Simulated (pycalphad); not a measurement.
Effect of Si content in Cu-Si

All values are pycalphad results on the COST 507 light-alloy database (1999) (1 atm), not direct measurements. The data set is of 1999 and partly superseded. Phase fractions are per mole of atoms. Kinetics are ignored, which matters at the lower temperatures.

```csv
alloy,liquidus (K),first solid,solidus (K),phases at 650 K
Cu-0.32Si (at.%),1355,fcc,1351,fcc 1.00
Cu-0.95Si (at.%),1350,fcc,1338,fcc 1.00
Cu-1.27Si (at.%),1347,fcc,1331,fcc 1.00
Cu-5.08Si (at.%),1307,fcc,1254,fcc 1.00
```
